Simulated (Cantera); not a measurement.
Input: 1 mol SiC, 0.1 mol N2O, 24 mol H2.

Equilibrium computed with Cantera from the NASA thermochemical tables; the gas is ideal and each condensed phase is pure. Candidate condensed phases: C, C6H6, C7H8, C8H18, H2O, Si, SiC, SiO2, Si2N2O, Si3N4; 151 gas species. Mutual solubility and eutectic melting of coexisting phases are not modelled. Kinetics and transport are ignored.

Stable condensed phases, one row left out:

```
T in K \ P in Pa
            0.10     1.5      22     320    4600   68000 1000000
   2123        A       A       A       B       B       B       B
   2048        A       A       C       B       B       B       B
   1898        A       C       B       B       B       B       D
   1823        A       C       B       B       B       B       D
   1748        C       B       B       B       B       D       D
   1673        C       B       B       B       B       D       D
   1598        B       B       B       B       D       D       D
   1523        B       B       B       B       D       D       D
   1448        B       B       B       D       D       E       D
```

A: C; B: SiC; C: C + SiC; D: SiC + Si2N2O; E: C + SiC + Si2N2O.

Question: Give the row for 1973 K.

Answer: 0.10: C; 1.5: C; 22: C + SiC; 320: SiC; 4600: SiC; 68000: SiC; 1000000: SiC + Si2N2O.
